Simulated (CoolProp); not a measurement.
The fluid at 397.69 K and 0.106 MPa flows at 0.14 m/s in a round tube of 20 mm bore and 1.5 µm roughness, fully developed (64/Re and Nu = 3.66 if laminar; Colebrook and Gnielinski if turbulent). The same conditions are run with several fluids, on thermodynamics alone (safety and materials aside).

Computed with CoolProp (reference Helmholtz-energy equation of state of each fluid (R1234ze(E): Thol 2016; R11: Jacobsen 1992; n-heptane: Span 2003; R404A: Lemmon 2003; n-hexane: Thol 2019)). Blends and air are pseudo-pure fits.

Question: Rank R1234ze(E), R11, n-heptane, R404A, n-hexane by Reynolds number, highest first.

Answer: n-heptane (1210), n-hexane (957), R11 (910), R1234ze(E) (629), R404A (549)

```json
[
 {"fluid": "R1234ze(E)", "Darcy friction factor": "0.102", "pressure drop (Pa/m)": "0.184", "heat-transfer coefficient (W/(m² K))": "4.03", "mass flow (kg/h)": "0.584"},
 {"fluid": "R11", "Darcy friction factor": "0.0703", "pressure drop (Pa/m)": "0.154", "heat-transfer coefficient (W/(m² K))": "2.30", "mass flow (kg/h)": "0.707"},
 {"fluid": "n-heptane", "Darcy friction factor": "0.0528", "pressure drop (Pa/m)": "0.0868", "heat-transfer coefficient (W/(m² K))": "3.99", "mass flow (kg/h)": "0.531"},
 {"fluid": "R404A", "Darcy friction factor": "0.117", "pressure drop (Pa/m)": "0.180", "heat-transfer coefficient (W/(m² K))": "3.80", "mass flow (kg/h)": "0.499"},
 {"fluid": "n-hexane", "Darcy friction factor": "0.0669", "pressure drop (Pa/m)": "0.0932", "heat-transfer coefficient (W/(m² K))": "4.26", "mass flow (kg/h)": "0.451"}
]
```

Transport values come from each fluid's own correlations; those of R1234ze(E), R11 are estimates that may be off by 10 % or more.
